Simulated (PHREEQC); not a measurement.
Dissolve 0.071 mol KH2PO4, 0.2 mol Na2CO3 and 3.6e-05 mol NaCl per kg of water at 25 °C. Closed to the air; pH follows from the charge balance.

Model: ion-association model, phreeqc.dat, run in PHREEQC.

Precipitation was switched off in this run.

Q: Order these Na species by the share of Na that they hold, largest first: NaHCO3, NaCO3-, NaHPO4-, Na+.

A: Na+ (79 %), NaCO3- (18 %), NaHPO4- (2.0 %), NaHCO3 (1.3 %)

The pH is 9.76 and the ionic strength 0.503 mol/kgw.
